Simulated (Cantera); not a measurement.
An isothermal, constant-pressure homogeneous reactor starts with 0.419 % C2H4, 2.14 % O2, 97.4 % N2, at 1448 K and 1.01 bar.

Cantera simulation using GRI-Mech 3.0 (53 species, 325 reactions); the numbers are that mechanism's predictions, not measurements. GRI-Mech 3.0 was tuned for natural gas; its chemistry of ethylene as a main component is partial and can be far from experiment.

One state of this run: x C2H4 = <1e-12; x O2 = 0.00886; x H2 = 2.96e-7; x N2O = 1.82e-7; x CO2 = 0.00838; x OH = 1.21e-5; x C2H2 = <1e-12. x: mole fraction; the columns are a selection and need not sum to one.

Task: Which value of t (s) does it belong to?
A. 0.135
B. 0.405
C. 3.67
D. 0.0447

Result: A, 0.135
